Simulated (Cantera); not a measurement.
Feed: 1 mol SiH4, a varied amount of CO2, 57 mol N2, at 1900 Pa.

Cantera equilibrium calculation (NASA polynomials, part measured and part estimated; ideal gas, pure solids and liquids). Candidate condensed phases: C, C6H6, C7H8, C8H18, H2O, Si, SiC, SiO2, Si2N2O, Si3N4; 151 gas species. N2 is the only nitrogen source here; it is nearly inert below about 1500 K, so the nitride shown seldom forms there in practice. Mutual solubility and eutectic melting of coexisting phases are not modelled. The tables hold silica as quartz up to 1696 K and as liquid above; real silica turns to tridymite and cristobalite and melts near 1996 K. Equilibrium is a limit: real reactors are often held back by kinetics, nucleation or transport.

**Question.** What condenses at these points (T in °C, n(CO2) in mol): (1802, 1.9); (1302, 6.2); (1352, 1.4); (1352, 15); (1452, 6.2)?

**Answer.** 
| T (°C) | n(CO2) in mol | condensed phases | Si condensed (%) |
|---|---|---|---|
| 1802 | 1.9 | gas only | 0.0 |
| 1302 | 6.2 | SiO2 | 100.0 |
| 1352 | 1.4 | SiO2 + Si2N2O | 40.1 |
| 1352 | 15 | SiO2 | 100.0 |
| 1452 | 6.2 | SiO2 | 99.9 |
